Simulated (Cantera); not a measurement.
## Reactions in the system N-O-V

Cantera with NASA thermochemical tables; ideal gases at 1 bar, condensed phases pure. Values are per mole of reaction as written; species without (g) are pure solids or liquids, kept so even where they would boil at 1 bar. VN, VO: taken at fixed stoichiometry.

VO + 2 N2O(g) → 3 NO(g) + VN

```
T (K)  ΔH° (kJ)  ΔS° (J/K)  ΔG° (kJ)  log10 K
-----  --------  ---------  --------  -------
300       325.2      190.5     268.1   -46.68
900       320.8      184.1     155.1    -9.00
950       320.1      183.3     145.9    -8.02
1000      319.3      182.5     136.8    -7.15
1050      318.5      181.8     127.7    -6.35
1100      317.7      181.0     118.6    -5.63
```
